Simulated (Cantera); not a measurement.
A perfectly stirred reactor is fed with 5.65 % C₂H₆, 19.8 % O₂, 74.6 % N₂, equivalence ratio 1.0, at 5.00 bar; it is adiabatic with a 523 K inlet, and is followed from long to short residence time, starting on the burning branch (τ in s: 0.22, 0.082, 0.03, 0.011, 0.0039, 0.0014, 0.00052, 0.00019, 6.9e-05, 2.5e-05).

Detailed kinetics in Cantera: GRI-Mech 3.0 (53 species, 325 reactions).

Task: Predict: blow-out, bracketed by the residence times tried; x(C₂H₆) at τ = 0.220 s; x(O₂) at τ = 0.220 s; x(NO) at τ = 0.220 s; x(CO) at τ = 0.220 s; x(C₂H₆) at τ = 1.40 ms; x(O₂) at τ = 1.40 ms; x(NO) at τ = 1.40 ms; x(C₂H) at τ = 1.40 ms; x(CO) at τ = 1.40 ms.

Result: 
```
Item                                                                               Value
------------------------------------------------  --------------------------------------
blow-out, bracketed by the residence times tried  burning at 25.0 µs, the shortest tried
x(C₂H₆) at τ = 0.220 s                                                           1.77e-8
x(O₂) at τ = 0.220 s                                                             0.00579
x(NO) at τ = 0.220 s                                                             0.00286
x(CO) at τ = 0.220 s                                                              0.0128
x(C₂H₆) at τ = 1.40 ms                                                           2.57e-6
x(O₂) at τ = 1.40 ms                                                              0.0104
x(NO) at τ = 1.40 ms                                                            0.000693
x(C₂H) at τ = 1.40 ms                                                            8.21e-8
x(CO) at τ = 1.40 ms                                                              0.0188
```
